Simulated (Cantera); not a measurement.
A Cantera script and what it prints.

```python
import numpy as np
import cantera as ct

gas_names = """
    C CH CH2 CH3 CH2OH CH3O CH4 CH3OH CN CO CO2 COOH C2 C2H CHCO,ketyl C2H2,acetylene C2H2,vinylidene
    CH2CO,ketene C2H3,vinyl CH3CN CH3CO,acetyl C2H4 C2H4O,ethylen CH3CHO,ethanal CH3COOH (HCOOH)2 C2H5
    C2H6 CH3OCH3 C2H5OH CCN CNC C2N2 C2O C3 C3H3,propargyl C3H4,allene C3H4,propyne C3H4,cyclo-
    C3H5,allyl C3H6,propylene C3H6,cyclo- C3H6O C3H7,n-propyl C3H7,i-propyl C3H8 C3H8O,1propanol
    C3H8O,2propanol C3O2 C4 C4H2 C4H4,1,3-cyclo- C4H6,butadiene C4H6,2-butyne C4H6,cyclo- C4H8,1-butene
    C4H8,cis2-buten C4H8,tr2-butene C4H8,isobutene C4H8,cyclo- (CH3COOH)2 C4H9,n-butyl C4H9,i-butyl
    C4H9,s-butyl C4H9,t-butyl C4H10,isobutane C4H10,n-butane C4N2 C5 C5H6,1,3cyclo- C5H8,cyclo-
    C5H10,1-pentene C5H10,cyclo- C5H11,pentyl C5H11,t-pentyl C5H12,n-pentane C5H12,i-pentane
    CH3C(CH3)2CH3 C6H2 C6H5,phenyl C6H5O,phenoxy C6H6 C6H5OH,phenol C6H10,cyclo- C6H12,1-hexene
    C6H12,cyclo- C6H13,n-hexyl C7H7,benzyl C7H8 C7H8O,cresol C7H14,1-heptene C7H15,n-heptyl
    C7H16,n-heptane C8H8,styrene C8H10,ethylbenz C8H16,1-octene C8H17,n-octyl C8H18,isooctane
    C8H18,n-octane C9H19,n-nonyl C10H8,naphthale C10H21,n-decyl C12H9,o-bipheny C12H10,bipheny H HCN HCO
    HCCN HNC HNCO HNO HNO2 HNO3 HO2 H2 HCHO,formaldehy HCOOH H2O H2O2 N NCO NH NH2 NH3 NH2OH NO NO2 NO3
    N2 N2H2 N2H4 N2O O OH O2 O3 Si SiC SiC2 SiC4H12 SiH SiH2 SiH3 SiH4 SiN SiO SiO2 Si2 Si2C Si2N Si3
""".split()
cond_names = """
    C(gr) C6H6(L) C7H8(L) C8H18(L),n-octa H2O(s) H2O(L) Si(cr) Si(L) SiC(b) SiO2(Lqz) SiO2(hqz) SiO2(L)
    Si2N2O(s) Si3N4(a)
""".split()


def load(file, names, dense=False):
    # The tables refer to 1 bar. Condensed volumes are neglected.
    table = {s.name: s for s in ct.Species.list_from_file(file)}
    out = []
    for n in names:
        d = dict(table[n].input_data)
        d["thermo"] = dict(d["thermo"], **{"reference-pressure": 1e5})
        if dense:
            d["equation-of-state"] = {"model": "constant-volume", "density": "1e6 g/cm^3"}
        out.append(ct.Species.from_dict(d))
    return out


gas = ct.Solution(thermo="ideal-gas", species=load("nasa_gas.yaml", gas_names))
cond = {s.name: ct.Solution(thermo="fixed-stoichiometry", species=[s], name=s.name)
        for s in load("nasa_condensed.yaml", cond_names, dense=True)}
atoms = {
    'HMDSO': {'Si': 2, 'C': 6, 'H': 18, 'O': 1},
    'H2O': {'H': 2, 'O': 1},
    'NO': {'N': 1, 'O': 1},
}
top_T = {'C(gr)': 4500, 'SiC(b)': 3050, 'Si2N2O(s)': 2100, 'Si3N4(a)': 2400}  # K; cautious upper limits of use, not melting points


def equilibrate(T, P, feed):
    n = {}
    for name, mol in feed.items():
        for a, k in atoms[name].items():
            n[a] = n.get(a, 0.0) + k * mol
    gas.TPX = T, P, n
    mass = sum(n.values()) * gas.mean_molecular_weight
    gas.equilibrate("TP")
    valid = [c for c in cond.values() if c.min_temp <= T <= top_T.get(c.name, c.max_temp)]
    mix = ct.Mixture([(gas, mass / gas.mean_molecular_weight)] + [(c, 0.0) for c in valid])
    mix.T, mix.P = T, P
    mix.equilibrate("TP", solver="vcs", rtol=1e-11, max_steps=5000)
    return mix


results = []
P = 75  # Pa
for T in [1273, 1323, 1373, 1423, 1473, 1523, 1573, 1623, 1673]:
    for m in [0.36, 0.48, 0.64, 0.85, 1.1, 1.5, 2, 2.6, 3.5, 4.6, 6.2, 8.2, 11]:
        feed = {'HMDSO': 1, 'H2O': m, 'NO': 0.21}  # mol
        mix = equilibrate(T, P, feed)
        results.append((T, P, feed, dict(zip(mix.species_names, mix.species_moles))))

for T, P, feed, n in results:
    print(f"{T:7g} {feed['H2O']:10.4g}  " + (" + ".join(c for c in cond_names if n.get(c, 0) > 1e-12) or "gas only"))
```

Output:

```
   1273       0.36  C(gr) + SiC(b) + Si2N2O(s)
   1273       0.48  C(gr) + SiC(b) + Si2N2O(s)
   1273       0.64  C(gr) + SiC(b) + Si2N2O(s)
   1273       0.85  C(gr) + SiC(b) + Si2N2O(s)
   1273        1.1  C(gr) + SiC(b) + Si2N2O(s)
   1273        1.5  C(gr) + SiC(b) + Si2N2O(s)
   1273          2  C(gr) + SiC(b) + Si2N2O(s)
   1273        2.6  C(gr) + SiC(b) + Si2N2O(s)
   1273        3.5  SiC(b) + SiO2(hqz) + Si2N2O(s)
   1273        4.6  SiC(b) + SiO2(hqz) + Si2N2O(s)
   1273        6.2  SiC(b) + SiO2(hqz) + Si2N2O(s)
   1273        8.2  SiC(b) + SiO2(hqz) + Si2N2O(s)
   1273         11  SiO2(hqz)
   1323       0.36  C(gr) + SiC(b)
   1323       0.48  C(gr) + SiC(b)
   1323       0.64  C(gr) + SiC(b)
   1323       0.85  C(gr) + SiC(b)
   1323        1.1  C(gr) + SiC(b)
   1323        1.5  C(gr) + SiC(b)
   1323          2  C(gr) + SiC(b)
   1323        2.6  C(gr) + SiC(b)
   1323        3.5  SiC(b) + SiO2(hqz) + Si2N2O(s)
   1323        4.6  SiC(b) + SiO2(hqz) + Si2N2O(s)
   1323        6.2  SiC(b) + SiO2(hqz) + Si2N2O(s)
   1323        8.2  SiC(b) + SiO2(hqz) + Si2N2O(s)
   1323         11  SiO2(hqz)
   1373       0.36  C(gr) + SiC(b)
   1373       0.48  C(gr) + SiC(b)
   1373       0.64  C(gr) + SiC(b)
   1373       0.85  C(gr) + SiC(b)
   1373        1.1  C(gr) + SiC(b)
   1373        1.5  C(gr) + SiC(b)
   1373          2  C(gr) + SiC(b)
   1373        2.6  C(gr) + SiC(b)
   1373        3.5  SiC(b) + SiO2(hqz) + Si2N2O(s)
   1373        4.6  SiC(b) + SiO2(hqz) + Si2N2O(s)
   1373        6.2  SiC(b) + SiO2(hqz) + Si2N2O(s)
   1373        8.2  SiC(b) + SiO2(hqz) + Si2N2O(s)
   1373         11  SiO2(hqz)
   1423       0.36  C(gr) + SiC(b)
   1423       0.48  C(gr) + SiC(b)
   1423       0.64  C(gr) + SiC(b)
   1423       0.85  C(gr) + SiC(b)
   1423        1.1  C(gr) + SiC(b)
   1423        1.5  C(gr) + SiC(b)
   1423          2  C(gr) + SiC(b)
   1423        2.6  C(gr) + SiC(b)
   1423        3.5  SiC(b) + Si2N2O(s)
   1423        4.6  SiC(b) + SiO2(hqz) + Si2N2O(s)
   1423        6.2  SiC(b) + SiO2(hqz) + Si2N2O(s)
   1423        8.2  SiO2(hqz) + Si2N2O(s)
   1423         11  SiO2(hqz)
   1473       0.36  C(gr) + SiC(b)
   1473       0.48  C(gr) + SiC(b)
   1473       0.64  C(gr) + SiC(b)
   1473       0.85  C(gr) + SiC(b)
   1473        1.1  C(gr) + SiC(b)
   1473        1.5  C(gr) + SiC(b)
   1473          2  C(gr) + SiC(b)
   1473        2.6  C(gr) + SiC(b)
   1473        3.5  SiC(b)
   1473        4.6  SiC(b)
   1473        6.2  SiC(b) + Si2N2O(s)
   1473        8.2  SiO2(hqz)
   1473         11  SiO2(hqz)
   1523       0.36  C(gr) + SiC(b)
   1523       0.48  C(gr) + SiC(b)
   1523       0.64  C(gr) + SiC(b)
   1523       0.85  C(gr) + SiC(b)
   1523        1.1  C(gr) + SiC(b)
   1523        1.5  C(gr) + SiC(b)
   1523          2  C(gr) + SiC(b)
   1523        2.6  C(gr) + SiC(b)
   1523        3.5  SiC(b)
   1523        4.6  SiC(b)
   1523        6.2  SiC(b)
   1523        8.2  SiO2(hqz)
   1523         11  SiO2(hqz)
   1573       0.36  C(gr) + SiC(b)
   1573       0.48  C(gr) + SiC(b)
   1573       0.64  C(gr) + SiC(b)
   1573       0.85  C(gr) + SiC(b)
   1573        1.1  C(gr) + SiC(b)
   1573        1.5  C(gr) + SiC(b)
   1573          2  C(gr) + SiC(b)
   1573        2.6  C(gr) + SiC(b)
   1573        3.5  SiC(b)
   1573        4.6  SiC(b)
   1573        6.2  SiC(b)
   1573        8.2  SiO2(hqz)
   1573         11  SiO2(hqz)
   1623       0.36  C(gr) + SiC(b)
   1623       0.48  C(gr) + SiC(b)
   1623       0.64  C(gr) + SiC(b)
   1623       0.85  C(gr) + SiC(b)
   1623        1.1  C(gr) + SiC(b)
   1623        1.5  C(gr) + SiC(b)
   1623          2  C(gr) + SiC(b)
   1623        2.6  C(gr) + SiC(b)
   1623        3.5  SiC(b)
   1623        4.6  SiC(b)
   1623        6.2  SiC(b)
   1623        8.2  SiO2(hqz)
   1623         11  SiO2(hqz)
   1673       0.36  C(gr) + SiC(b)
   1673       0.48  C(gr) + SiC(b)
   1673       0.64  C(gr) + SiC(b)
   1673       0.85  C(gr) + SiC(b)
   1673        1.1  C(gr) + SiC(b)
   1673        1.5  C(gr) + SiC(b)
   1673          2  C(gr) + SiC(b)
   1673        2.6  C(gr) + SiC(b)
   1673        3.5  SiC(b)
   1673        4.6  SiC(b)
   1673        6.2  SiC(b)
   1673        8.2  SiO2(hqz)
   1673         11  SiO2(hqz)
```

Cantera equilibrium calculation (NASA polynomials, part measured and part estimated; ideal gas, pure solids and liquids). The feed counts by its element totals alone. Mutual solubility and eutectic melting of coexisting phases are not modelled. The tables hold silica as quartz up to 1696 K and as liquid above; real silica turns to tridymite and cristobalite and melts near 1996 K.
